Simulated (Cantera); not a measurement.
Source: NASA polynomial tables (part measured, part estimated), evaluated in Cantera. Values are per mole of reaction as written; species without (g) are pure solids or liquids, kept so even where they would boil at 1 bar.

Problem. Between 300 and 898 K, where is each reaction favourable under standard conditions?
- 2 Zr + 3 H₂(g) + 2 NO₂(g) → 2 NH₃(g) + 2 ZrO₂

Solution. 
- 2 Zr + 3 H₂(g) + 2 NO₂(g) → 2 NH₃(g) + 2 ZrO₂: ΔG° is -2216 kJ at 300 K and -1933 kJ at 898 K; it stays negative (K > 1). ΔH° is -2359 kJ and ΔS° -474 J/K at 898 K.
